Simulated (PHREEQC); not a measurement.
PHREEQC input (ion-association model, wateq4f.dat):

```
SOLUTION_SPECIES
  PO4-3 + 3H+ = H3PO4  # constants of phreeqc.dat
    -log_k 21.721
    -delta_h -10.1 kJ
SOLUTION 1
  temp 25
  units mol/kgw
  pH 7 charge
END
SELECTED_OUTPUT 1
  -reset false
  -pH true
  -pe true
  -ionic_strength true
  -water true
  -totals As Cu P As(3) As(5) Cu(1) Cu(2)
  -molalities H+ H3AsO4 Cu+2 PO4-3 HPO4-2 H2PO4- O2 OH- Cu+ CuOH+
    Cu(OH)2 Cu(OH)3- Cu(OH)4-2 Cu2(OH)2+2 H2AsO3- HAsO3-2 AsO3-3 H4AsO3+ H2AsO4- HAsO4-2
    AsO4-3 H3AsO3 H3PO4
  -equilibrium_phases Cu3(PO4)2:3H2O Cu(OH)2 Cu3(AsO4)2:6w
PRINT
  -reset false
USE solution 1
REACTION 1
  H3AsO4 1
  0 0.000417 0.000833 0.00125 0.00167 0.00208 0.0025 0.00292 0.00333 0.00375 0.00417 0.00458 0.005 moles
EQUILIBRIUM_PHASES 1
  Cu3(PO4)2:3H2O 0 0.1
  Cu(OH)2 0 0
  Cu3(AsO4)2:6w 0 0
  O2(g) -0.68 10
END
```

Selected output (columns that matter, 13 of 13 rows; H3AsO4 added (mol) added in front):

```
H3AsO4 added (mol)	pH	mu	As	Cu	P	m_H+	m_Cu+2	m_H2PO4-	m_OH-	m_H2AsO4-	Cu3(PO4)2:3H2O	Cu(OH)2	Cu3(AsO4)2:6w
0	6.5884	0.00010506	0	4.1876e-05	5.2878e-05	2.61e-07	3.0453e-05	4.2322e-05	3.9271e-08	0	0.099974	3.7441e-05	0
0.000417	5.315	0.00096085	9.6023e-05	0.00031643	0.00053193	5.0062e-06	0.00031527	0.00052411	2.1414e-09	9.4437e-05	0.099734	0	0.00016049
0.000833	4.963	0.0018829	0.00019072	0.00062161	0.0010567	1.1392e-05	0.00062079	0.0010482	9.6506e-10	0.00018895	0.099472	0	0.00032114
0.00125	4.7591	0.0028052	0.00028569	0.00092674	0.0015821	1.8377e-05	0.00092604	0.0015717	6.0953e-10	0.00028342	0.099209	0	0.00048216
0.00167	4.6151	0.0037315	0.00038134	0.001233	0.0021107	2.5779e-05	0.0012324	0.0020971	4.4124e-10	0.00037832	0.098945	0	0.00064433
0.00208	4.507	0.0046329	0.00047472	0.001531	0.002626	3.3255e-05	0.0015304	0.0026084	3.4648e-10	0.0004707	0.098687	0	0.00080264
0.0025	4.4173	0.0055534	0.00057037	0.0018352	0.0031532	4.1103e-05	0.0018347	0.0031304	2.836e-10	0.00056509	0.098423	0	0.00096482
0.00292	4.3421	0.0064711	0.00066602	0.0021384	0.0036797	4.9102e-05	0.0021379	0.0036508	2.3989e-10	0.00065923	0.09816	0	0.001127
0.00333	4.2788	0.0073642	0.00075938	0.0024335	0.004193	5.7025e-05	0.002433	0.0041572	2.0849e-10	0.00075089	0.097904	0	0.0012853
0.00375	4.2221	0.0082762	0.00085501	0.0027347	0.0047183	6.5237e-05	0.0027343	0.0046743	1.8386e-10	0.00084454	0.097641	0	0.0014475
0.00417	4.1716	0.0091856	0.00095064	0.0030351	0.0052429	7.3528e-05	0.0030346	0.0051898	1.6446e-10	0.00093795	0.097379	0	0.0016097
0.00458	4.1273	0.010071	0.001044	0.0033274	0.0057544	8.1685e-05	0.0033269	0.0056916	1.4914e-10	0.0010289	0.097123	0	0.001768
0.005	4.0861	0.010975	0.0011396	0.0036259	0.0062779	9.0095e-05	0.0036254	0.0062041	1.362e-10	0.0011218	0.096861	0	0.0019302
```

Complexes and solids missing from the database can't appear. H3PO4, which wateq4f.dat lacks, is added to it with the constant of phreeqc.dat. The database has no phosphate complexes of Cu. The database has no arsenate complexes of Cu. The database's constant for dissolved Cu(OH)2 is higher than later reviews accept.
